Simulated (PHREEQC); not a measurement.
Leach liquor: speciation

Solution (71 °C): 0.033 mol/kgw H2SO4, 0.0029 mol/kgw ZnSO4 and 0.00037 mol/kgw MgSO4. Closed to the air; pH follows from the charge balance.

All values are PHREEQC results (ion-association model, wateq4f.dat), not measurements.

Each row changes one thing in this solution. No solid was allowed to form.

| case | pH | ionic strength (mol/kgw) | HSO4- (mol/kgw) | SO4-2 (mol/kgw) | MgSO4 (mol/kgw) | SI of Epsomite (MgSO4:7H2O) | SI of Brucite (Mg(OH)2) |
|---|---|---|---|---|---|---|---|
| as made | 1.51 | 0.0493 | 0.0295 | 0.00579 | 0.000157 | -4.76 | -15.18 |
| ZnSO4 replaced by Rb2SO4 at the same molality | 1.52 | 0.0483 | 0.0301 | 0.00598 | 0.000161 | ___ | ___ |
| 0.00087 mol/kgw CsOH added | 1.52 | 0.0495 | 0.0294 | 0.00590 | 0.000159 | -4.75 | -15.16 |
| ZnSO4 left out | 1.49 | 0.0437 | 0.0281 | 0.00513 | 0.000152 | -4.77 | ___ |
| temperature from 71 to 25 °C | 1.44 | 0.0613 | 0.0229 | 0.0120 | 0.000132 | ___ | -17.92 |

Question: Fill in the missing entries.

Answer: 
- ZnSO4 replaced by Rb2SO4 at the same molality, SI of Epsomite (MgSO4:7H2O): -4.74
- ZnSO4 replaced by Rb2SO4 at the same molality, SI of Brucite (Mg(OH)2): -15.17
- ZnSO4 left out, SI of Brucite (Mg(OH)2): -15.19
- temperature from 71 to 25 °C, SI of Epsomite (MgSO4:7H2O): -4.11

Complexes and solids missing from the database can't appear. Away from 25 °C the constants follow the database's enthalpies or fits; those with neither stay at their 25 °C values.
